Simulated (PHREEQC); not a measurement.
PHREEQC input (ion-association model, wateq4f.dat):

```
SOLUTION 1
  temp 60
  units mol/kgw
  pH 7 charge
  I 0.0074
  Cd 0.0037
END
```

Output (species under 1e-08 mol/kgw left out):

```
Initial solution 1.

-----------------------------Solution composition------------------------------

	Elements           Molality       Moles

	Cd                3.700e-03   3.700e-03
	I                 7.400e-03   7.400e-03

----------------------------Description of solution----------------------------

                                       pH  =   5.903      Charge balance
                                       pe  =   4.000
                        Activity of water  =   1.000
                 Ionic strength (mol/kgw)  =   8.614e-03
                       Mass of water (kg)  =   1.000e+00
                 Total alkalinity (eq/kg)  =   1.383e-16
                       Temperature (°C)  =  60.00
                  Electrical balance (eq)  =   2.254e-15
 Percent error, 100*(Cat-|An|)/(Cat+|An|)  =   0.00
                               Iterations  =   5
                                  Total H  = 1.110124e+02
                                  Total O  = 5.550622e+01

----------------------------Distribution of species----------------------------

                                               Log       Log       Log    mole V
   Species          Molality    Activity  Molality  Activity     Gamma  cm³/mol

   H+              1.370e-06   1.250e-06    -5.863    -5.903    -0.040      0.00
   OH-             8.248e-08   7.424e-08    -7.084    -7.129    -0.046     (0)
   H2O             5.551e+01   9.998e-01     1.744    -0.000     0.000     18.32
Cd            3.700e-03
   Cd+2            2.554e-03   1.688e-03    -2.593    -2.773    -0.180     (0)
   CdI+            9.491e-04   8.558e-04    -3.023    -3.068    -0.045     (0)
   CdI2            1.957e-04   1.961e-04    -3.708    -3.708     0.001     (0)
   CdOH+           1.271e-06   1.146e-06    -5.896    -5.941    -0.045     (0)
   Cd2OH+3         1.628e-08   6.414e-09    -7.788    -8.193    -0.405     (0)
I             7.400e-03
   I-              6.060e-03   5.464e-03    -2.218    -2.263    -0.045     (0)
   CdI+            9.491e-04   8.558e-04    -3.023    -3.068    -0.045     (0)
   CdI2            1.957e-04   1.961e-04    -3.708    -3.708     0.001     (0)

------------------------------Saturation indices-------------------------------

  Phase               SI** log IAP   log K(333 K,   1 atm)

  Cd(gamma)       -22.97    -10.77   12.19  Cd
  Cd(OH)2          -4.62      9.03   13.65  Cd(OH)2
  Cd(OH)2(a)       -3.10      9.03   12.13  Cd(OH)2
  CdI2             -4.00     -7.30   -3.30  CdI2
  CdMetal         -22.88    -10.77   12.10  Cd
  H2(g)           -19.81    -23.09   -3.29  H2
  H2O(g)           -0.70     -0.00    0.70  H2O
  Monteponite      -2.83      9.03   11.86  CdO
  O2(g)           -33.02    -36.09   -3.06  O2

**For a gas, SI = log10(fugacity). Fugacity = pressure * phi / 1 atm.
  For ideal gases, phi = 1.
```

Precipitation was switched off in this run. Complexes and solids missing from the database can't appear. At this temperature some constants are extrapolated from 25 °C, and those without enthalpy data are left unchanged. Rows of some solids may be left out of the saturation table. The pe isn't typed and stays at its default of 4, so the indices of metals, sulfur and redox gases mean little. Solids whose constants lack an enthalpy keep their 25 °C log K in the table.
